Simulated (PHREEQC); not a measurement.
Part of a PHREEQC output (ion-association model, phreeqc.dat) (species under 1e-09 mol/kgw left out):

```
Initial solution 1.

-----------------------------Solution composition------------------------------

	Elements           Molality       Moles

	Al                1.200e-03   1.200e-03
	C(4)              7.700e-02   7.700e-02
	K                 1.540e-01   1.540e-01
	Na                1.200e-03   1.200e-03
	Tma               1.500e-03   1.500e-03

----------------------------Description of solution----------------------------

                                       pH  =  11.427      Charge balance
                                       pe  =   4.000
    Specific Conductance (µS/cm,  25°C)  = 15983
                        Density (g/cm³)  =   1.00674
                               Volume (L)  =   1.00420
                        Activity of water  =   0.996
                 Ionic strength (mol/kgw)  =   2.306e-01
                       Mass of water (kg)  =   1.000e+00
                 Total alkalinity (eq/kg)  =   1.603e-01
                       Total CO2 (mol/kg)  =   7.700e-02
                       Temperature (°C)  =  25.00
                  Electrical balance (eq)  =   2.214e-13
 Percent error, 100*(Cat-|An|)/(Cat+|An|)  =   0.00
                               Iterations  =  11
                                  Total H  = 1.110235e+02
                                  Total O  = 5.574589e+01

----------------------------Distribution of species----------------------------

                                               Log       Log       Log    mole V
   Species          Molality    Activity  Molality  Activity     Gamma  cm³/mol

   OH-             3.876e-03   2.695e-03    -2.412    -2.569    -0.158     -3.43
   H2O             5.551e+01   9.959e-01     1.744    -0.002     0.000     18.07
Al            1.200e-03
   Al(OH)4-        1.200e-03   8.629e-04    -2.921    -3.064    -0.143     (0)
   Al(OH)3         1.630e-09   1.719e-09    -8.788    -8.765     0.023     (0)
C(4)          7.700e-02
   CO3-2           7.428e-02   2.197e-02    -1.129    -1.658    -0.529     -3.47
   HCO3-           2.376e-03   1.752e-03    -2.624    -2.756    -0.132     25.64
   NaCO3-          3.482e-04   2.580e-04    -3.458    -3.588    -0.130      0.47
   NaHCO3          5.893e-07   6.215e-07    -6.230    -6.207     0.023      1.80
   CO2             1.403e-08   1.479e-08    -7.853    -7.830     0.023     34.43
K             1.540e-01
   K+              1.540e-01   1.079e-01    -0.812    -0.967    -0.154      9.37
Na            1.200e-03
   Na+             8.512e-04   6.308e-04    -3.070    -3.200    -0.130     -0.89
   NaCO3-          3.482e-04   2.580e-04    -3.458    -3.588    -0.130      0.47
   NaHCO3          5.893e-07   6.215e-07    -6.230    -6.207     0.023      1.80
Tma           1.500e-03
   Tma+            1.500e-03   1.061e-03    -2.824    -2.974    -0.150     (0)

------------------------------Saturation indices-------------------------------

  Phase               SI** log IAP   log K(298 K,   1 atm)

  Al(OH)3(a)       -2.62      8.18   10.80  Al(OH)3
  CO2(g)           -6.36     -7.83   -1.47  CO2
  Gibbsite          0.07      8.18    8.11  Al(OH)3
  H2(g)           -30.90    -34.00   -3.10  H2
  H2O(g)           -1.50     -0.00    1.50  H2O
  O2(g)           -21.48    -24.38   -2.89  O2

**For a gas, SI = log10(fugacity). Fugacity = pressure * phi / 1 atm.
  For ideal gases, phi = 1.
```

Q: What share of the Na does its main species hold, and what mean charge does dissolved Na carry?

A: Na+ holds 71 % of the Na; over all its species the charge per Na is 0.42.

This is a speciation only: nothing precipitates in the calculation. The solution is supersaturated, for example in Gibbsite (slow to form), so a real one may precipitate; this is no full list. (CH3)4N+ isn't in the database: it is added as a free cation with an ion size of 4 Å. Rows of some solids may be left out of the saturation table. The pe isn't typed and stays at its default of 4, so the indices of metals, sulfur and redox gases mean little.
